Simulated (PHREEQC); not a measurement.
Solution (25 °C): 2.9 mmol/kgw BaCl2 and 0.046 mmol/kgw Al2(SO4)3. Closed to the air; pH follows from the charge balance.

Equilibrium calculation in PHREEQC: ion-association model, wateq4f.dat.

The ionic strength comes out as 0.00910 mol/kgw. What activity coefficients do SO4-2, AlOH+2, Al+3, Al(OH)2+, H+ get?

SO4-2 0.68, AlOH+2 0.68, Al+3 0.45, Al(OH)2+ 0.91, H+ 0.92.

Precipitation was switched off in this run. Examples of supersaturated solids here: Barite, Basaluminite. Others may be too. Complexes and solids missing from the database can't appear.
